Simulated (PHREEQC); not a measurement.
Part of a PHREEQC output (ion-association model, phreeqc.dat) (species under 1e-09 mol/kgw left out):

```
Initial solution 1.

-----------------------------Solution composition------------------------------

	Elements           Molality       Moles

	Na                7.400e-03   7.400e-03
	Si                5.700e-05   5.700e-05

----------------------------Description of solution----------------------------

                                       pH  =  11.991      Charge balance
                                       pe  =   4.000
    Specific Conductance (µS/cm,  20°C)  = 1522
                        Density (g/cm³)  =   0.99854
                               Volume (L)  =   1.00176
                        Activity of water  =   1.000
                 Ionic strength (mol/kgw)  =   7.403e-03
                       Mass of water (kg)  =   1.000e+00
                 Total alkalinity (eq/kg)  =   7.400e-03
                       Temperature (°C)  =  20.00
                  Electrical balance (eq)  =   9.541e-18
 Percent error, 100*(Cat-|An|)/(Cat+|An|)  =   0.00
                               Iterations  =  10
                                  Total H  = 1.110199e+02
                                  Total O  = 5.551378e+01

----------------------------Distribution of species----------------------------

                                               Log       Log       Log    mole V
   Species          Molality    Activity  Molality  Activity     Gamma  cm³/mol

   OH-             7.340e-03   6.700e-03    -2.134    -2.174    -0.040     -4.27
   H2O             5.551e+01   9.997e-01     1.744    -0.000     0.000     18.05
Na            7.400e-03
   Na+             7.400e-03   6.773e-03    -2.131    -2.169    -0.038     -1.68
Si            5.700e-05
   H3SiO4-         5.331e-05   4.872e-05    -4.273    -4.312    -0.039     27.88
   H2SiO4-2        3.285e-06   2.320e-06    -5.483    -5.635    -0.151     (0)
   H4SiO4          4.033e-07   4.039e-07    -6.394    -6.394     0.001     52.53

------------------------------Saturation indices-------------------------------

  Phase               SI** log IAP   log K(293 K,   1 atm)

  Chalcedony       -2.78     -6.39   -3.61  SiO2
  H2(g)           -32.02    -35.11   -3.09  H2
  H2O(g)           -1.63     -0.00    1.63  H2O
  O2(g)           -20.95    -23.80   -2.85  O2
  Quartz           -2.34     -6.39   -4.06  SiO2
  SiO2(a)          -3.64     -6.39   -2.75  SiO2

**For a gas, SI = log10(fugacity). Fugacity = pressure * phi / 1 atm.
  For ideal gases, phi = 1.
```

Problem. What share of the Si does its main species hold, and what mean charge does dissolved Si carry?

Solution. H3SiO4- holds 94 % of the Si; over all its species the charge per Si is -1.05.

No solid was allowed to form. Complexes and solids missing from the database can't appear. Rows of some solids may be left out of the saturation table. The pe isn't typed and stays at its default of 4, so the indices of metals, sulfur and redox gases mean little.
